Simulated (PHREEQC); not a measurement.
Solution (25 °C): 0.0015 mol AgNO3, 0.011 mol NaCl and 5.1e-05 mol Cu(NO3)2 per kg of water. Closed to the air; pH follows from the charge balance.

The numbers come from PHREEQC with the ion-association model, wateq4f.dat.

Problem. Give the saturation index SI = log(IAP/K) of Cerargyrite (AgCl), Atacamite (Cu2(OH)3Cl), Halite (NaCl), Cu(OH)2 (Cu(OH)2), Cu2(OH)3NO3 (Cu2(OH)3NO3), Tenorite (CuO), before anything precipitates. Which could form?

Solution. Cerargyrite +3.36; Atacamite -0.66; Halite -5.69; Cu(OH)2 -1.29; Cu2(OH)3NO3 -3.31; Tenorite -0.27. Supersaturated: Cerargyrite. (pH 5.92.)
